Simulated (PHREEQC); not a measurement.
Part of a PHREEQC output (ion-association model, phreeqc.dat) (species under 1e-09 mol/kgw left out):

```
Initial solution 1.

-----------------------------Solution composition------------------------------

	Elements           Molality       Moles

	Cl                5.400e-02   5.400e-02
	F                 5.940e-03   5.940e-03
	Na                2.400e-04   2.400e-04
	Si                1.200e-03   1.200e-03

----------------------------Description of solution----------------------------

                                       pH  =   1.334      Charge balance
                                       pe  =   4.000
    Specific Conductance (µS/cm,  25°C)  = 20084
                        Density (g/cm³)  =   0.99813
                               Volume (L)  =   1.00406
                        Activity of water  =   0.998
                 Ionic strength (mol/kgw)  =   5.513e-02
                       Mass of water (kg)  =   1.000e+00
                 Total alkalinity (eq/kg)  =  -5.970e-02
                       Temperature (°C)  =  25.00
                  Electrical balance (eq)  =   1.467e-15
 Percent error, 100*(Cat-|An|)/(Cat+|An|)  =   0.00
                               Iterations  =  19
                                  Total H  = 1.110741e+02
                                  Total O  = 5.550960e+01

----------------------------Distribution of species----------------------------

                                               Log       Log       Log    mole V
   Species          Molality    Activity  Molality  Activity     Gamma  cm³/mol

   H+              5.454e-02   4.634e-02    -1.263    -1.334    -0.071      0.00
   H2O             5.551e+01   9.981e-01     1.744    -0.001     0.000     18.07
Cl            5.400e-02
   Cl-             5.400e-02   4.363e-02    -1.268    -1.360    -0.093     18.26
F             5.940e-03
   HF              3.747e-03   3.795e-03    -2.426    -2.421     0.006     12.50
   SiF6-2          3.539e-04   1.597e-04    -3.451    -3.797    -0.346     43.34
   F-              6.783e-05   5.459e-05    -4.169    -4.263    -0.094     -1.12
   HF2-            9.746e-07   7.949e-07    -6.011    -6.100    -0.089     22.25
   NaF             6.099e-09   6.177e-09    -8.215    -8.209     0.006      7.26
Na            2.400e-04
   Na+             2.400e-04   1.966e-04    -3.620    -3.706    -0.087     -1.20
   NaF             6.099e-09   6.177e-09    -8.215    -8.209     0.006      7.26
Si            1.200e-03
   H4SiO4          8.461e-04   8.569e-04    -3.073    -3.067     0.006     52.08
   SiF6-2          3.539e-04   1.597e-04    -3.451    -3.797    -0.346     43.34

------------------------------Saturation indices-------------------------------

  Phase               SI** log IAP   log K(298 K,   1 atm)

  Chalcedony        0.49     -3.07   -3.55  SiO2
  H2(g)           -10.72    -13.82   -3.10  H2
  H2O(g)           -1.50     -0.00    1.50  H2O
  Halite           -6.64     -5.07    1.57  NaCl
  O2(g)           -61.85    -64.75   -2.89  O2
  Quartz            0.92     -3.07   -3.98  SiO2
  SiO2(a)          -0.35     -3.07   -2.71  SiO2

**For a gas, SI = log10(fugacity). Fugacity = pressure * phi / 1 atm.
  For ideal gases, phi = 1.
```

Question: What share of the Si does its main species hold, and what mean charge does dissolved Si carry?

Answer: H4SiO4 holds 71 % of the Si; over all its species the charge per Si is -0.59.

No solid was allowed to form. The solution is supersaturated, for example in Quartz (slow to form), Chalcedony (slow to form), so a real one may precipitate; this is no full list. Species that the database lacks are ignored. SiF6-2 is the database's only silicon fluoride. Rows of some solids may be left out of the saturation table. The pe isn't typed and stays at its default of 4, so the indices of metals, sulfur and redox gases mean little.
